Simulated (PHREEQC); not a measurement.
Part of a PHREEQC output (ion-association model, wateq4f.dat) (species under 1e-09 mol/kgw left out):

```
Initial solution 1.

-----------------------------Solution composition------------------------------

	Elements           Molality       Moles

	Cu(2)             2.100e-03   2.100e-03
	Fe(3)             1.680e-02   1.680e-02
	S(6)              9.930e-02   9.930e-02

----------------------------Description of solution----------------------------

                                       pH  =   1.185      Charge balance
                                       pe  =   4.000
                        Activity of water  =   0.997
                 Ionic strength (mol/kgw)  =   1.319e-01
                       Mass of water (kg)  =   1.000e+00
                 Total alkalinity (eq/kg)  =  -1.776e-01
                       Temperature (°C)  =  25.00
                  Electrical balance (eq)  =   4.857e-16
 Percent error, 100*(Cat-|An|)/(Cat+|An|)  =   0.00
                               Iterations  =  14
                                  Total H  = 1.111565e+02
                                  Total O  = 5.590345e+01

----------------------------Distribution of species----------------------------

                                               Log       Log       Log    mole V
   Species          Molality    Activity  Molality  Activity     Gamma  cm³/mol

   H+              8.018e-02   6.528e-02    -1.096    -1.185    -0.089      0.00
   H2O             5.551e+01   9.969e-01     1.744    -0.001     0.000     18.07
Cu(2)         2.100e-03
   Cu+2            1.379e-03   5.101e-04    -2.860    -3.292    -0.432     (0)
   CuSO4           7.212e-04   7.434e-04    -3.142    -3.129     0.013     (0)
Fe(3)         1.680e-02
   FeSO4+          1.044e-02   7.990e-03    -1.981    -2.097    -0.116     (0)
   FeHSO4+2        4.054e-03   1.397e-03    -2.392    -2.855    -0.463     (0)
   Fe(SO4)2-       1.629e-03   1.248e-03    -2.788    -2.904    -0.116     (0)
   Fe+3            6.501e-04   1.021e-04    -3.187    -3.991    -0.804     (0)
   FeOH+2          2.931e-05   1.007e-05    -4.533    -4.997    -0.464     (0)
   Fe2(OH)2+4      1.937e-07   2.728e-09    -6.713    -8.564    -1.851     (0)
   Fe(OH)2+        6.599e-08   5.091e-08    -7.181    -7.293    -0.113     (0)
S(6)          9.930e-02
   HSO4-           5.979e-02   4.530e-02    -1.223    -1.344    -0.121     (0)
   SO4-2           2.104e-02   7.138e-03    -1.677    -2.146    -0.469     (0)
   FeSO4+          1.044e-02   7.990e-03    -1.981    -2.097    -0.116     (0)
   FeHSO4+2        4.054e-03   1.397e-03    -2.392    -2.855    -0.463     (0)
   Fe(SO4)2-       1.629e-03   1.248e-03    -2.788    -2.904    -0.116     (0)
   CuSO4           7.212e-04   7.434e-04    -3.142    -3.129     0.013     (0)

------------------------------Saturation indices-------------------------------

  Phase               SI** log IAP   log K(298 K,   1 atm)

  Antlerite       -15.58     -7.29    8.29  Cu3(OH)4SO4
  Brochantite     -23.55     -8.21   15.34  Cu4(OH)6SO4
  Chalcanthite     -2.81     -5.45   -2.64  CuSO4:5H2O
  Cu(OH)2          -9.56     -0.92    8.64  Cu(OH)2
  CuOCuSO4        -17.89     -6.36   11.53  CuO:CuSO4
  CuSO4            -8.45     -5.44    3.01  CuSO4
  Fe(OH)3(a)       -5.33     -0.44    4.89  Fe(OH)3
  Goethite          0.56     -0.44   -1.00  FeOOH
  H2(g)           -10.37    -13.52   -3.15  H2
  H2O(g)           -1.51     -0.00    1.51  H2O
  Hematite          3.13     -0.87   -4.01  Fe2O3
  JarositeH        -4.96    -10.35   -5.39  (H3O)Fe3(SO4)2(OH)6
  Langite         -25.00     -8.21   16.79  Cu4(OH)6SO4:H2O
  Maghemite        -7.26     -0.87    6.39  Fe2O3
  O2(g)           -62.45    -65.34   -2.89  O2
  Tenorite         -8.54     -0.92    7.62  CuO

**For a gas, SI = log10(fugacity). Fugacity = pressure * phi / 1 atm.
  For ideal gases, phi = 1.
```

Task: What share of the Cu does its main species hold, and what mean charge does dissolved Cu carry?

Result: Cu+2 holds 66 % of the Cu; over all its species the charge per Cu is 1.31.

No solid was allowed to form. Examples of supersaturated solids here: Hematite (slow to form), Goethite (slow to form). Others may be too. Rows of some solids may be left out of the saturation table. The pe isn't typed and stays at its default of 4, so the indices of metals, sulfur and redox gases mean little.
